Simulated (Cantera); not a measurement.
Feed: 1 mol Al₂O₃, 0.12 mol MgO, 0.27 mol H₂O, at 0.135 Torr.

Cantera equilibrium calculation (NASA polynomials, part measured and part estimated; ideal gas, pure solids and liquids). Candidate condensed phases: Al, Al₂O₃, H₂O, Mg, MgAl₂O₄, MgO, Mg(OH)₂; 25 gas species. Mutual solubility and eutectic melting of coexisting phases are not modelled. Condensed phases not in the tables: alloys, solid solutions and most ternary compounds. Kinetics and transport are ignored. All values below are at 2025 K.

Base state: H₂O 0.766, H₂ 0.0952, H 0.0443, O₂ 0.0435, OH 0.0372, O 0.0126, Mg 0.000963, AlO₂H 2.66e-5 (mole fractions); condensed: Al₂O₃(s) + MgAl₂O₄(s).

**Question.** What changes in the equilibrium state with this change: pressure from 0.135 Torr to 18.8 Torr?

**Answer.** 
```csv
species,before,after
H₂O,0.766,0.958
H₂,0.0952,0.0220
O₂,0.0435,0.00916
H,0.0443,0.00181
O,0.0126,0.000490
OH,0.0372,0.00822
AlO₂H,2.66e-5,2.52e-6
Mg,0.000963,1.28e-6
MgO,1.20e-5,8.65e-8
MgOH,1.97e-5,8.04e-7
"Al₂O₃(s), mol",0.880,0.880
"MgAl₂O₄(s), mol",0.120,0.120
```
Gases not in the tables: Al(OH)₃.
